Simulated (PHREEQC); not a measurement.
PHREEQC input (ion-association model, phreeqc.dat):

```
SOLUTION 1
  temp 25
  units mol/kgw
  pH 7 charge
  Cl 0.2628
  Zn 0.0014
  Na 0.26
  S(6) 0.00026
  Fe(2) 0.00026
END
```

Output:

```
Initial solution 1.

-----------------------------Solution composition------------------------------

	Elements           Molality       Moles

	Cl                2.628e-01   2.628e-01
	Fe(2)             2.600e-04   2.600e-04
	Na                2.600e-01   2.600e-01
	S(6)              2.600e-04   2.600e-04
	Zn                1.400e-03   1.400e-03

----------------------------Description of solution----------------------------

                                       pH  =   5.878      Charge balance
                                       pe  =   4.000
    Specific Conductance (µS/cm,  25°C)  = 25422
                        Density (g/cm³)  =   1.00779
                               Volume (L)  =   1.00758
                        Activity of water  =   0.991
                 Ionic strength (mol/kgw)  =   2.645e-01
                       Mass of water (kg)  =   1.000e+00
                 Total alkalinity (eq/kg)  =   4.121e-14
                       Temperature (°C)  =  25.00
                  Electrical balance (eq)  =   1.867e-12
 Percent error, 100*(Cat-|An|)/(Cat+|An|)  =   0.00
                               Iterations  =   5
                                  Total H  = 1.110124e+02
                                  Total O  = 5.550726e+01

----------------------------Distribution of species----------------------------

                                               Log       Log       Log    mole V
   Species          Molality    Activity  Molality  Activity     Gamma  cm³/mol

   H+              1.682e-06   1.324e-06    -5.774    -5.878    -0.104      0.00
   OH-             1.107e-08   7.577e-09    -7.956    -8.120    -0.165     -3.36
   H2O             5.551e+01   9.911e-01     1.744    -0.004     0.000     18.07
Cl            2.628e-01
   Cl-             2.625e-01   1.824e-01    -0.581    -0.739    -0.158     18.52
   ZnCl+           2.167e-04   1.511e-04    -3.664    -3.821    -0.157    -14.58
   ZnCl2           2.716e-05   2.886e-05    -4.566    -4.540     0.026    102.03
   FeCl+           2.421e-05   1.784e-05    -4.616    -4.749    -0.133     (0)
   ZnCl3-          8.469e-06   5.906e-06    -5.072    -5.229    -0.157     15.39
   ZnCl4-2         2.000e-06   5.399e-07    -5.699    -6.268    -0.569    147.84
   ZnOHCl          1.310e-06   1.392e-06    -5.883    -5.856     0.026     (0)
Fe(2)         2.600e-04
   Fe+2            2.352e-04   7.085e-05    -3.629    -4.150    -0.521    -21.15
   FeCl+           2.421e-05   1.784e-05    -4.616    -4.749    -0.133     (0)
   FeSO4           5.939e-07   6.312e-07    -6.226    -6.200     0.026     18.97
   FeOH+           2.327e-08   1.677e-08    -7.633    -7.775    -0.142     (0)
   FeHSO4+         7.456e-12   5.493e-12   -11.127   -11.260    -0.133     (0)
   Fe(OH)2         1.006e-13   1.069e-13   -12.998   -12.971     0.026     (0)
   Fe(OH)3-        4.124e-18   2.972e-18   -17.385   -17.527    -0.142     (0)
H(0)          2.335e-23
   H2              1.168e-23   1.241e-23   -22.933   -22.906     0.026     28.61
Na            2.600e-01
   Na+             2.599e-01   1.911e-01    -0.585    -0.719    -0.134     -0.85
   NaSO4-          6.581e-05   4.798e-05    -4.182    -4.319    -0.137     18.20
   NaOH            1.362e-19   1.448e-19   -18.866   -18.839     0.026     (0)
O(0)          0.000e+00
   O2              0.000e+00   0.000e+00   -46.602   -46.575     0.026     30.40
S(6)          2.600e-04
   SO4-2           1.902e-04   5.010e-05    -3.721    -4.300    -0.579     16.33
   NaSO4-          6.581e-05   4.798e-05    -4.182    -4.319    -0.137     18.20
   ZnSO4           3.402e-06   3.616e-06    -5.468    -5.442     0.026     21.71
   FeSO4           5.939e-07   6.312e-07    -6.226    -6.200     0.026     18.97
   HSO4-           8.754e-09   6.448e-09    -8.058    -8.191    -0.133     40.71
   Zn(SO4)2-2      5.000e-09   1.472e-09    -8.301    -8.832    -0.531     -9.35
   FeHSO4+         7.456e-12   5.493e-12   -11.127   -11.260    -0.133     (0)
Zn            1.400e-03
   Zn+2            1.141e-03   3.079e-04    -2.943    -3.512    -0.569    -24.40
   ZnCl+           2.167e-04   1.511e-04    -3.664    -3.821    -0.157    -14.58
   ZnCl2           2.716e-05   2.886e-05    -4.566    -4.540     0.026    102.03
   ZnCl3-          8.469e-06   5.906e-06    -5.072    -5.229    -0.157     15.39
   ZnSO4           3.402e-06   3.616e-06    -5.468    -5.442     0.026     21.71
   ZnCl4-2         2.000e-06   5.399e-07    -5.699    -6.268    -0.569    147.84
   ZnOHCl          1.310e-06   1.392e-06    -5.883    -5.856     0.026     (0)
   ZnOH+           3.431e-07   2.527e-07    -6.465    -6.597    -0.133     (0)
   Zn(SO4)2-2      5.000e-09   1.472e-09    -8.301    -8.832    -0.531     -9.35
   Zn(OH)2         2.044e-09   2.172e-09    -8.690    -8.663     0.026     (0)
   Zn(OH)3-        6.980e-15   5.142e-15   -14.156   -14.289    -0.133     (0)
   Zn(OH)4-2       2.072e-21   6.101e-22   -20.684   -21.215    -0.531     (0)

------------------------------Saturation indices-------------------------------

  Phase               SI** log IAP   log K(298 K,   1 atm)

  H2(g)           -19.81    -22.91   -3.10  H2
  H2O(g)           -1.51     -0.00    1.50  H2O
  Halite           -3.03     -1.46    1.57  NaCl
  Melanterite      -6.27     -8.48   -2.21  FeSO4:7H2O
  O2(g)           -43.68    -46.58   -2.89  O2
  Zn(OH)2(e)       -3.26      8.24   11.50  Zn(OH)2

**For a gas, SI = log10(fugacity). Fugacity = pressure * phi / 1 atm.
  For ideal gases, phi = 1.
```

No solid was allowed to form. Species that the database lacks are ignored. Rows of some solids may be left out of the saturation table. The pe isn't typed and stays at its default of 4, so the indices of metals, sulfur and redox gases mean little.
